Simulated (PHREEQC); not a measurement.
0.039 mol of Pyrite (FeS2) reacts with 1 kg of water holding 0.0024 mol/kgw NaHCO3 at 25 °C by the database's rate law, with log area 0.3 (m² per mol), exponents 0.67, 0.5 (O2) and -0.11 (H+). Oxygen alone is held at its pressure in air (log pO2 = -0.68). The system is closed to CO2. The run lets Hematite precipitate or redissolve, and no other solid.

Model: ion-association model, phreeqc.dat, run in PHREEQC.

Task: Predict dissolved S (mol/kgw), Hematite (mol) at time (s) = 40000, 63400.

Result: 
```
time (s)  dissolved S (mol/kgw)  Hematite (mol)
--------  ---------------------  --------------
40000                   5.25e-6         1.31e-6
63400                   8.27e-6         2.07e-6
```
